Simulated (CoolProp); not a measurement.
A single-stage vapour-compression cycle with the fluid: evaporating at 198.15 K (dew point), condensing at 261.15 K (bubble point), superheat 8 K, subcooling 8 K, compressor efficiency 0.6, no pressure losses. The same conditions are run with several fluids, on thermodynamics alone (safety and materials aside).

Computed with CoolProp (reference Helmholtz-energy equation of state of each fluid (propylene: Lemmon 2013; CHF3 (R23): Penoncello 2003; R13: Platzer 1990; fluoroethane (R161): Wu 2012)). The equations of Platzer and Polt are older, rougher fits.

Task: Rank propylene, CHF3 (R23), R13, fluoroethane (R161) by cooling COP, highest first.

Result: propylene (1.53), fluoroethane (R161) (1.52), R13 (1.39), CHF3 (R23) (1.38)

| fluid | pressure ratio | discharge temperature (K) | refrigerating effect (kJ/kg) | volumetric capacity (kJ/m³) |
|---|---|---|---|---|
| propylene | 16.8 | 366.0 | 356 | 212 |
| CHF3 (R23) | 11.9 | 379.6 | 165 | 1060 |
| R13 | 10.2 | 332.1 | 96.9 | 872 |
| fluoroethane (R161) | 23.3 | 399.2 | 363 | 127 |
